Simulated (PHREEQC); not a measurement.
# Alkaline etch or developer: speciation

Dissolve 0.0024 mol NaOH, 2.1e-05 mol H4SiO4 and 0.0019 mol K2CO3 per kg of water at 25 °C. Closed to the air; pH follows from the charge balance.

All values are PHREEQC results (ion-association model, phreeqc.dat), not measurements.

### Question
Give the saturation index SI = log(IAP/K) of SiO2(a) (SiO2), Chalcedony (SiO2), Quartz (SiO2), before anything precipitates. Which could form?

### Answer
SiO2(a) -3.55; Chalcedony -2.71; Quartz -2.28. All of them are undersaturated. (pH 11.35.)
